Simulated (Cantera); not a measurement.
## Reactions in the system C-Ni-S

Cantera with NASA thermochemical tables; ideal gases at 1 bar, condensed phases pure. Values are per mole of reaction as written; species without (g) are pure solids or liquids, kept so even where they would boil at 1 bar.

S2(g) + 2 Ni3S2 → 6 NiS

| T (K) | ΔH° (kJ) | ΔS° (J/K) | ΔG° (kJ) | log10 K |
|---|---|---|---|---|
| 300 | -222.9 | -178.0 | -169.5 | 29.52 |
| 423 | -221.1 | -173.0 | -148.0 | 18.27 |
| 473 | -220.4 | -171.3 | -139.3 | 15.39 |
| 523 | -219.6 | -169.7 | -130.8 | 13.07 |
| 573 | -218.8 | -168.3 | -122.4 | 11.16 |

CS2(g) + Ni3S2 → Ni3S4 + C

```json
[
 {"T (K)": "300", "ΔH° (kJ)": "-201.7", "ΔS° (J/K)": "-179.6", "ΔG° (kJ)": "-147.8", "log10 K": "25.74"},
 {"T (K)": "423", "ΔH° (kJ)": "-200.2", "ΔS° (J/K)": "-175.3", "ΔG° (kJ)": "-126.0", "log10 K": "15.56"},
 {"T (K)": "473", "ΔH° (kJ)": "-199.3", "ΔS° (J/K)": "-173.3", "ΔG° (kJ)": "-117.3", "log10 K": "12.95"},
 {"T (K)": "523", "ΔH° (kJ)": "-198.2", "ΔS° (J/K)": "-171.2", "ΔG° (kJ)": "-108.7", "log10 K": "10.85"},
 {"T (K)": "573", "ΔH° (kJ)": "-196.9", "ΔS° (J/K)": "-168.8", "ΔG° (kJ)": "-100.2", "log10 K": "9.13"}
]
```

3 Ni + CS2(g) → Ni3S2 + C

```csv
T (K),ΔH° (kJ),ΔS° (J/K),ΔG° (kJ),log10 K
300,-333.3,-188.0,-276.9,48.21
423,-332.9,-187.0,-253.8,31.34
473,-332.7,-186.6,-244.5,27.00
523,-332.5,-186.1,-235.2,23.49
573,-332.4,-186.0,-225.9,20.59
```
